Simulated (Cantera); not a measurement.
A Cantera script and what it prints.

```python
import numpy as np
import cantera as ct

gas_names = """
    Electron F F+ F- FO FO2 F2 F2O FS2F,fluorodisu H H+ H- HF HOF HO2 HSO3F H2 H2+ H2- H2F2 H2O H2O+
    H2O2 H2S H2SO4 H3F3 H3O+ H4F4 H5F5 H6F6 H7F7 O O+ O- OH OH+ OH- O2 O2+ O2- O3 S S+ S- SF SF+ SF- SF2
    SF2+ SF2- SF3 SF3+ SF3- SF4 SF4+ SF4- SF5 SF5+ SF5- SF6 SF6- SH SO SOF2 SO2 SO2F2 SO3 S2
    S2F2,thiothiony S2O S8
""".split()
cond_names = """
    H2O(s) H2O(L) H2SO4(L) S(cr1) S(cr2) S(L)
""".split()


def load(file, names, dense=False):
    # The tables refer to 1 bar. Condensed volumes are neglected.
    table = {s.name: s for s in ct.Species.list_from_file(file)}
    out = []
    for n in names:
        d = dict(table[n].input_data)
        d["thermo"] = dict(d["thermo"], **{"reference-pressure": 1e5})
        if dense:
            d["equation-of-state"] = {"model": "constant-volume", "density": "1e6 g/cm^3"}
        out.append(ct.Species.from_dict(d))
    return out


gas = ct.Solution(thermo="ideal-gas", species=load("nasa_gas.yaml", gas_names))
cond = {s.name: ct.Solution(thermo="fixed-stoichiometry", species=[s], name=s.name)
        for s in load("nasa_condensed.yaml", cond_names, dense=True)}
atoms = {
    'SF6': {'S': 1, 'F': 6},
    'H2O': {'H': 2, 'O': 1},
    'H2': {'H': 2},
}
top_T = {}  # K; cautious upper limits of use, not melting points


def equilibrate(T, P, feed):
    n = {}
    for name, mol in feed.items():
        for a, k in atoms[name].items():
            n[a] = n.get(a, 0.0) + k * mol
    gas.TPX = T, P, n
    mass = sum(n.values()) * gas.mean_molecular_weight
    gas.equilibrate("TP")
    valid = [c for c in cond.values() if c.min_temp <= T <= top_T.get(c.name, c.max_temp)]
    mix = ct.Mixture([(gas, mass / gas.mean_molecular_weight)] + [(c, 0.0) for c in valid])
    mix.T, mix.P = T, P
    mix.equilibrate("TP", solver="vcs", rtol=1e-11, max_steps=5000)
    return mix


results = []
feed = {'SF6': 1, 'H2O': 8.4, 'H2': 4.1}  # mol
P = 1333.22  # Pa
for T in [2500, 2750, 3000, 3250, 3500, 3750, 4000, 4250, 4500, 4750, 5000]:
    mix = equilibrate(T, P, feed)
    results.append((T, P, feed, dict(zip(mix.species_names, mix.species_moles))))

top = {s: max(r[3][s] / sum(r[3][g] for g in gas_names) for r in results) for s in gas_names}
cols = sorted((s for s in top if top[s] > 1e-05), key=lambda s: -top[s])[:7]
seen = [c for c in cond_names if any(r[3].get(c, 0) > 1e-12 for r in results)]
print("log10 of partial pressures in bar; condensed amounts in mol")
print(f"{'T/K':>10s}" + "".join(f"{s[:9]:>10s}" for s in cols + seen))
for T, P, feed, n in results:
    ng = sum(n[g] for g in gas_names)
    print(f"{T:10.4g}" + "".join(f"{np.log10(max(n[s] / ng * P / 1e5, 1e-99)):10.3f}" for s in cols)
          + "".join(f"{n.get(c, 0):10.4g}" for c in seen))
```

Result:

```
log10 of partial pressures in bar; condensed amounts in mol
       T/K         H        HF       H2O         O        H2         F        OH
      2500    -2.938    -2.353    -2.385    -3.772    -2.678    -5.294    -3.329
      2750    -2.522    -2.433    -2.693    -3.080    -2.713    -4.664    -3.073
      3000    -2.270    -2.549    -3.348    -2.707    -2.936    -4.091    -3.160
      3250    -2.167    -2.666    -4.298    -2.563    -3.348    -3.512    -3.519
      3500    -2.125    -2.862    -5.299    -2.535    -3.792    -3.065    -3.968
      3750    -2.101    -3.203    -6.226    -2.544    -4.205    -2.834    -4.404
      4000    -2.090    -3.627    -7.059    -2.552    -4.586    -2.748    -4.797
      4250    -2.086    -4.056    -7.802    -2.555    -4.933    -2.719    -5.146
      4500    -2.085    -4.455    -8.465    -2.557    -5.247    -2.710    -5.457
      4750    -2.084    -4.819    -9.059    -2.557    -5.529    -2.706    -5.736
      5000    -2.084    -5.149    -9.595    -2.557    -5.784    -2.705    -5.988
```

These are equilibrium values from Cantera (NASA tables, ideal gas, pure condensed phases), not measurements of a reactor.
